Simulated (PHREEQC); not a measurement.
# Polishing slurry liquid

Make-up at 25 °C: 0.32 mmol/kgw KOH, 0.21 mmol/kgw Al(NO3)3 and 0.017 mmol/kgw CuSO4. Closed to the air; pH follows from the charge balance.

The numbers come from PHREEQC with the ion-association model, phreeqc.dat.

Give the saturation index SI = log(IAP/K) of Gibbsite (Al(OH)3), Al(OH)3(a) (Al(OH)3), before anything precipitates. Which could form?

Gibbsite +3.52; Al(OH)3(a) +0.83. Supersaturated: Gibbsite, Al(OH)3(a). (pH 5.46.)
